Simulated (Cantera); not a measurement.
**Dilute partial oxidation**

An isothermal, constant-pressure homogeneous reactor starts with C2H4 : O2 : N2 = 0.015 : 0.0036 : 1 (molar parts), equivalence ratio 12, at 1400 K and 1000000 Pa.

Cantera simulation using GRI-Mech 3.0 (53 species, 325 reactions); the numbers are that mechanism's predictions, not measurements. GRI-Mech 3.0 was tuned for natural gas; its chemistry of ethylene as a main component is partial and can be far from experiment. GRI-Mech 3.0 stops at C3 and has no aromatics, soot or wall deposition, so with more carbon than oxygen in the feed, carbon stays in small species such as C2H2 where larger ones or solid carbon would form.

| t (s) | x C2H4 | x O2 | x OH | x H | x HCN | x CO |
|---|---|---|---|---|---|---|
| 0.000100 | 0.0112 | 0.00186 | 1.31e-6 | 1.39e-5 | 9.55e-8 | 0.00178 |
| 0.000335 | 0.00853 | 0.000721 | 1.88e-7 | 4.76e-6 | 1.73e-7 | 0.00358 |
| 0.00112 | 0.00644 | 0.000240 | 2.67e-8 | 2.18e-6 | 2.02e-7 | 0.00458 |
| 0.00377 | 0.00429 | 6.21e-5 | 4.68e-9 | 1.12e-6 | 2.13e-7 | 0.00512 |
| 0.0126 | 0.00249 | 1.35e-5 | 1.27e-9 | 4.83e-7 | 2.16e-7 | 0.00531 |
| 0.0423 | 0.00144 | 2.34e-6 | 5.50e-10 | 2.38e-7 | 2.16e-7 | 0.00533 |
| 0.142 | 0.00100 | 6.54e-8 | 4.45e-10 | 1.99e-7 | 2.16e-7 | 0.00533 |
| 0.475 | 0.000962 | 1.11e-12 | 4.30e-10 | 1.94e-7 | 2.16e-7 | 0.00533 |
| 1.59 | 0.000930 | <1e-12 | 4.02e-10 | 1.84e-7 | 2.16e-7 | 0.00533 |
| 5.34 | 0.000874 | <1e-12 | 3.50e-10 | 1.69e-7 | 2.16e-7 | 0.00536 |
| 17.9 | 0.000845 | <1e-12 | 2.77e-10 | 1.64e-7 | 2.17e-7 | 0.00557 |
| 60.0 | 0.000849 | <1e-12 | 1.57e-10 | 1.67e-7 | 2.19e-7 | 0.00614 |
x: mole fraction; the columns are a selection and need not sum to one.

Equilibrium at this temperature and pressure: C2H4 0.000180, O2 <1e-12, OH <1e-12, H 1.89e-7, HCN 0.0169, CO 0.00696 (gas phase only).
